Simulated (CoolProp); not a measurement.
Vapour-liquid equilibrium of R125 (1) + CF3OCH3 (HFE-143m) (2) at 251.2 K; x and y are mole fractions of (1).

Model: multi-fluid Helmholtz-energy mixture model, Lemmon 2005 and Akasaka 2012; pair parameters Bell 2016, in CoolProp.

Problem. Give the bubble pressure and the first vapour's composition at x = 0.65, 0.8, 0.95. Is there an azeotrope?

Solution. x = 0.65: 0.2380 MPa, y = 0.834; x = 0.8: 0.2700 MPa, y = 0.915; x = 0.95: 0.3025 MPa, y = 0.981. No azeotrope shows between x = 0.05 and 0.95.

Pair parameters are fitted to limited data, so mixtures are less certain than the pure fluids.
